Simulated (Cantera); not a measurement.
Standard-state values (1 bar) from the NASA 1993 polynomials, evaluated with Cantera. Values are per mole of reaction as written; species without (g) are pure solids or liquids, kept so even where they would boil at 1 bar. TiO: taken at fixed stoichiometry.

**Question.** Between 1575 and 1725 K, where is each reaction favourable under standard conditions?
- 9 TiO2 ⇌ O3(g) + 3 Ti3O5
- 2 NO2(g) + 4 TiO ⇌ N2(g) + 4 TiO2

**Answer.** 
- 9 TiO2 ⇌ O3(g) + 3 Ti3O5: ΔG° is 883 kJ at 1575 K and 840 kJ at 1725 K; it stays positive (K < 1). ΔH° is 1344 kJ and ΔS° 292 J/K at 1725 K.
- 2 NO2(g) + 4 TiO ⇌ N2(g) + 4 TiO2: ΔG° is -1329 kJ at 1575 K and -1293 kJ at 1725 K; it stays negative (K > 1). ΔH° is -1711 kJ and ΔS° -242 J/K at 1725 K.
